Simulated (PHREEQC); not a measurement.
Part of a PHREEQC output (ion-association model, phreeqc.dat) (species under 1e-09 mol/kgw left out):

```
Initial solution 1.

-----------------------------Solution composition------------------------------

	Elements           Molality       Moles

	B                 2.200e-02   2.200e-02
	C(4)              1.400e-01   1.400e-01
	K                 2.800e-01   2.800e-01

----------------------------Description of solution----------------------------

                                       pH  =  10.603      Charge balance
                                       pe  =   4.000
    Specific Conductance (µS/cm,  25°C)  = 24981
                        Density (g/cm³)  =   1.01475
                               Volume (L)  =   1.00589
                        Activity of water  =   0.992
                 Ionic strength (mol/kgw)  =   3.980e-01
                       Mass of water (kg)  =   1.000e+00
                 Total alkalinity (eq/kg)  =   2.800e-01
                       Total CO2 (mol/kg)  =   1.400e-01
                       Temperature (°C)  =  25.00
                  Electrical balance (eq)  =  -4.386e-16
 Percent error, 100*(Cat-|An|)/(Cat+|An|)  =  -0.00
                               Iterations  =   9
                                  Total H  = 1.110797e+02
                                  Total O  = 5.599283e+01

----------------------------Distribution of species----------------------------

                                               Log       Log       Log    mole V
   Species          Molality    Activity  Molality  Activity     Gamma  cm³/mol

   OH-             6.184e-04   4.025e-04    -3.209    -3.395    -0.186     -3.11
   H2O             5.551e+01   9.925e-01     1.744    -0.003     0.000     18.07
B             2.200e-02
   H2BO3-          2.138e-02   1.562e-02    -1.670    -1.806    -0.136     (0)
   H3BO3           6.181e-04   6.774e-04    -3.209    -3.169     0.040     39.23
C(4)          1.400e-01
   CO3-2           1.180e-01   2.914e-02    -0.928    -1.535    -0.607     -2.82
   HCO3-           2.200e-02   1.551e-02    -1.658    -1.809    -0.152     26.16
   CO2             8.000e-07   8.768e-07    -6.097    -6.057     0.040     34.43
K             2.800e-01
   K+              2.800e-01   1.848e-01    -0.553    -0.733    -0.181      9.49

------------------------------Saturation indices-------------------------------

  Phase               SI** log IAP   log K(298 K,   1 atm)

  CO2(g)           -4.59     -6.06   -1.47  CO2
  H2(g)           -29.25    -32.36   -3.10  H2
  H2O(g)           -1.51     -0.00    1.50  H2O
  O2(g)           -24.78    -27.68   -2.89  O2

**For a gas, SI = log10(fugacity). Fugacity = pressure * phi / 1 atm.
  For ideal gases, phi = 1.
```

What share of the C does its main species hold, and what mean charge does dissolved C carry?

CO3-2 holds 84 % of the C; over all its species the charge per C is -1.84.

Precipitation was switched off in this run. Species that the database lacks are ignored. Rows of some solids may be left out of the saturation table. The pe isn't typed and stays at its default of 4, so the indices of metals, sulfur and redox gases mean little. The printed conductance leaves out ions that have no diffusion coefficient in the database.
